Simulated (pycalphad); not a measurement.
CALPHAD calculation (pycalphad, COST 507 light-alloy database (1999)), 1 atm. The database dates from 1999; later assessments differ in places, in temperatures and in the compounds included. Phase fractions are per mole of atoms.

Give the equilibrium state of Al-0.98Si-0.9C (at.%) at 502 °C.

fcc, fraction 0.980, with 0.77 Si, <0.01 C at.%; AL4SIC4, fraction 0.020, with 11.1 Si, 44.4 C at.%.

Give the equilibrium state of Al-0.98Si-0.9C (at.%) at 1077 °C.


```
T = 1350.00 K, P = 101325 Pa, N = 1 mol of atoms
G = -70604 J/mol, H = 41265 J/mol, S = 82.87 J/(mol K)  (SER reference)
chemical potentials (J/mol): Al -70308, Si -102329, C -68307
phase             fraction      x(Al)      x(Si)       x(C)
LIQUID              0.9790     0.9900     0.0100    1.3e-05
AL4C3               0.0210     0.5711   0.000363     0.4286
```

Database names, with the compositions (at.%) that they take in these runs: AL4C3: Al 57 C 43; AL4SIC4: Al 44 C 44 Si 11.
